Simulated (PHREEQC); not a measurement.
## Acid rinse or clean: an equilibrium model

Consider water at 5.5 °C with 0.0012 mol/kgw HCl, 0.11 mol/kgw FeCl3 and 4.6e-05 mol/kgw MgCl2. Closed to the air; pH follows from the charge balance.

All values are PHREEQC results (ion-association model, wateq4f.dat), not measurements.

Each row changes one thing in this solution. This is a speciation only: nothing precipitates in the calculation.

```json
[
 {"case": "as made", "pH": "1.97", "ionic strength (mol/kgw)": "0.437", "Cl- (mol/kgw)": "0.252", "SI of Brucite (Mg(OH)2)": "-19.15"},
 {"case": "HCl replaced by KCl at the same molality", "pH": "1.98", "ionic strength (mol/kgw)": "0.438", "Cl- (mol/kgw)": "0.252", "SI of Brucite (Mg(OH)2)": "-19.12"},
 {"case": "HCl from 0.0012 to 0.006 mol/kgw", "pH": "1.91", "ionic strength (mol/kgw)": "0.435", "Cl- (mol/kgw)": "0.254", "SI of Brucite (Mg(OH)2)": "-19.26"},
 {"case": "temperature from 5.5 to 60 °C", "pH": "1.69", "ionic strength (mol/kgw)": "0.414", "Cl- (mol/kgw)": "0.254", "SI of Brucite (Mg(OH)2)": "-16.27"},
 {"case": "0.0039 mol/kgw KCl added", "pH": "1.97", "ionic strength (mol/kgw)": "0.439", "Cl- (mol/kgw)": "0.255", "SI of Brucite (Mg(OH)2)": "-19.14"},
 {"case": "0.0014 mol/kgw NH3 added", "pH": "1.99", "ionic strength (mol/kgw)": "0.438", "Cl- (mol/kgw)": "0.252", "SI of Brucite (Mg(OH)2)": "-19.11"},
 {"case": "FeCl3 left out", "pH": "2.94", "ionic strength (mol/kgw)": "0.00134", "Cl- (mol/kgw)": "0.00129", "SI of Brucite (Mg(OH)2)": "-16.76"},
 {"case": "HCl left out", "pH": "1.98", "ionic strength (mol/kgw)": "0.437", "Cl- (mol/kgw)": "0.251", "SI of Brucite (Mg(OH)2)": "-19.12"}
]
```

Some of these states are supersaturated (in Hematite (slow to form), Goethite (slow to form), for instance). Away from 25 °C the constants follow the database's enthalpies or fits; those with neither stay at their 25 °C values.
